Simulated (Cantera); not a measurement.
Input: 1 mol CCl4, 0.2 mol H2, held at 42000 Pa.

Method: chemical equilibrium by Gibbs-energy minimisation in Cantera with the NASA 1993 tables (ideal gas, pure condensed phases). Candidate condensed phases: C, C6H6, C7H8, C8H18; 91 gas species. The tables' values for CCl are old estimates; treat these amounts as uncertain. Rates play no part. All values below are at 3198 K.

Base state: Cl 0.894, HCl 0.0842, H 0.0118, C3 0.00535, Cl2 0.00194, H2 0.000749, C 0.000706, C2 0.000565 (mole fractions); condensed: C(graphite).

**Question.** What changes in the equilibrium state with this change: pressure from 42000 Pa to 4.50 Pa?

**Answer.** 
```
species             before    after
----------------  --------  -------
Cl                   0.894    0.745
C                 0.000706    0.176
H                   0.0118   0.0744
HCl                 0.0842  4.75e-5
C2HCl             0.000248    <1e-9
C2Cl2             0.000142    <1e-9
C2H2 (acetylene)   7.98e-5    <1e-9
C(graphite), mol     0.916        0
```
